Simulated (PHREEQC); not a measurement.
Synthetic water in mg/L, 25 °C, pH 2.72, pe 8.6: Na 153; K 46; Ca 207; Mg 5.33; Cl 34.7; S(6) as SO4 1080; Ba 2.75; Fe(3) 47.4.

Valence states are taken as typed.

Computed with PHREEQC (ion-association model, phreeqc.dat).

```yaml
ionic_strength: 0.0301 mol/kgw
total_alkalinity: -4.72 meq/kg
charge_balance_error: 2.0 %
```

```tsv
species	molality	activity	log γ
SO4-2	0.00785	0.00415	-0.277
Na+	0.00653	0.00557	-0.069
Ca+2	0.00370	0.00198	-0.270
H+	0.00218	0.00191	-0.058
CaSO4	0.00145	0.00146	0.003
K+	0.00114	0.000967	-0.073
Cl-	0.000980	0.000829	-0.073
HSO4-	0.000905	0.000769	-0.071
FeSO4+	0.000655	0.000559	-0.069
Mg+2	0.000144	7.84e-5	-0.263
NaSO4-	0.000135	0.000116	-0.068
FeOH+2	7.84e-5	4.16e-5	-0.275
MgSO4	7.58e-5	7.63e-5	0.003
```

Precipitation was switched off in this run. Saturation is exceeded, for instance for Barite, Jarosite-K; the values hold only as long as no solid forms.
